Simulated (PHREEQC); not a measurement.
Predominance of Mn at 25 °C: total Mn 5e-05 mol/kgw, Br 0.0031, in an inert sodium salt; pH is set by adding NaOH or an inert acid, and the ionic strength runs from 0.011 to 0.15 mol/kgw over the map. No CO2 enters from the air. The second axis is pe, inside the stability field of water, with full redox equilibrium. The run lets Pyrochroite, Pyrolusite, Manganite, Hausmannite, Bixbyite precipitate or redissolve, and no other solid.  Each point names the form that holds most of the Mn.

The numbers come from PHREEQC with the ion-association model, wateq4f.dat.

Q: Which form predominates at each of these points? (1) pH 10, pe 8 (Eh 0.47 V); (2) pH 1, pe 15 (Eh 0.89 V); (3) pH 11, pe -1 (Eh -0.06 V); (4) pH 3, pe 0 (Eh 0.00 V); (5) pH 13, pe -3 (Eh -0.18 V); (6) pH 13, pe 7 (Eh 0.41 V); (7) pH 12, pe -10 (Eh -0.59 V).

A: (1) Pyrolusite (solid); (2) Mn+2; (3) Hausmannite (solid); (4) Mn+2; (5) Hausmannite (solid); (6) Pyrolusite (solid); (7) Pyrochroite (solid).

Phases and species missing from the database can't appear, and slow reactions may keep a real system off this map.  Bromine and chlorine redox is not in the database.
